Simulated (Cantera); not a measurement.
A perfectly stirred reactor is fed with C2H6 : O2 : N2 = 1 : 4.73 : 17.8 (molar parts), equivalence ratio 0.74, at 1.30 bar; it is adiabatic with a 575 K inlet, and is followed from long to short residence time, starting on the burning branch (τ in s: 0.28, 0.12, 0.055, 0.024, 0.011, 0.0048, 0.0022, 0.00096, 0.00043, 0.00019, 8.5e-05, 3.8e-05, 1.7e-05).

Model: GRI-Mech 3.0 (53 species, 325 reactions), integrated in Cantera.

What does this change do: pressure from 1.30 bar to 13.0 bar?


```tsv
quantity	before	after
blow-out, bracketed by the residence times tried	burning at 85.0 µs, out at 38.0 µs	burning at 17.0 µs, the shortest tried
x(C2H6) at τ = 0.280 s	9.08e-8	2.02e-8
x(O2) at τ = 0.280 s	0.0502	0.0494
x(NO) at τ = 0.280 s	0.00175	0.00316
x(C2H4) at τ = 0.280 s	2.58e-7	6.47e-8
x(OH) at τ = 0.280 s	0.00290	0.00163
x(C2H6) at τ = 2.20 ms	6.29e-6	2.10e-6
x(O2) at τ = 2.20 ms	0.0535	0.0512
x(NO) at τ = 2.20 ms	0.000101	0.000156
x(C2H4) at τ = 2.20 ms	9.91e-6	6.49e-6
x(OH) at τ = 2.20 ms	0.00627	0.00215
```
The pressure lies above the range GRI-Mech 3.0 was tuned for (to about 10 atm).

What does this change do: inlet temperature 575 to 625 K?


```csv
quantity,before,after
"blow-out, bracketed by the residence times tried","burning at 85.0 µs, out at 38.0 µs","burning at 85.0 µs, out at 38.0 µs"
x(C2H6) at τ = 0.280 s,9.08e-8,7.52e-8
x(O2) at τ = 0.280 s,0.0502,0.0499
x(NO) at τ = 0.280 s,0.00175,0.00240
x(C2H4) at τ = 0.280 s,2.58e-7,2.08e-7
x(OH) at τ = 0.280 s,0.00290,0.00329
x(C2H6) at τ = 2.20 ms,6.29e-6,5.64e-6
x(O2) at τ = 2.20 ms,0.0535,0.0536
x(NO) at τ = 2.20 ms,0.000101,0.000129
x(C2H4) at τ = 2.20 ms,9.91e-6,8.94e-6
x(OH) at τ = 2.20 ms,0.00627,0.00665
```
